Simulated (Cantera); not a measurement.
A perfectly stirred reactor is fed with 0.680 % C₂H₄, 0.827 % O₂, 98.5 % N₂, equivalence ratio 2.5, at 7500 Torr; it is held at 1375 K, and followed from long to short residence time.

Detailed kinetics in Cantera: GRI-Mech 3.0 (53 species, 325 reactions). GRI-Mech 3.0 was tuned for natural gas; its chemistry of ethylene as a main component is partial and can be far from experiment.

Problem. Predict: x(C₂H₄) at τ = 6.10 s; x(O₂) at τ = 6.10 s; x(CH₄) at τ = 6.10 s; x(CH₃) at τ = 6.10 s; x(C₂H₄) at τ = 27.0 ms; x(O₂) at τ = 27.0 ms; x(CH₄) at τ = 27.0 ms; x(C₂H) at τ = 27.0 ms; x(CH₃) at τ = 27.0 ms.

Solution. 
```
Item                       Value
----------------------  --------
x(C₂H₄) at τ = 6.10 s   0.000135
x(O₂) at τ = 6.10 s      6.51e-5
x(CH₄) at τ = 6.10 s    0.000994
x(CH₃) at τ = 6.10 s     9.76e-7
x(C₂H₄) at τ = 27.0 ms  0.000685
x(O₂) at τ = 27.0 ms    0.000723
x(CH₄) at τ = 27.0 ms   0.000612
x(C₂H) at τ = 27.0 ms    1.26e-9
x(CH₃) at τ = 27.0 ms    7.27e-6
```
